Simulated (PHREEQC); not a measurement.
Predominance of Mn at 25 °C: total Mn 7e-08 mol/kgw, in an inert sodium salt; pH is set by adding NaOH or an inert acid, and the ionic strength runs from 0.010 to 0.41 mol/kgw over the map. No CO2 enters from the air. The second axis is log10 of total C(4) in mol/kgw; Mn is present as Mn(2), closed to oxygen. The run lets Rhodochrosite, Pyrochroite precipitate or redissolve, and no other solid.  Each point names the form that holds most of the Mn.

Computed with PHREEQC (ion-association model, wateq4f.dat).

### Question
Which form predominates at each of these points? (1) pH 3.25, log total C(4) -1; (2) pH 12, log total C(4) -4.67; (3) pH 6.38, log total C(4) -3.33; (4) pH 10.12, log total C(4) -2.

### Answer
(1) Mn+2; (2) MnOH+; (3) Mn+2; (4) MnCO3 (aq).

Phases and species missing from the database can't appear, and slow reactions may keep a real system off this map.
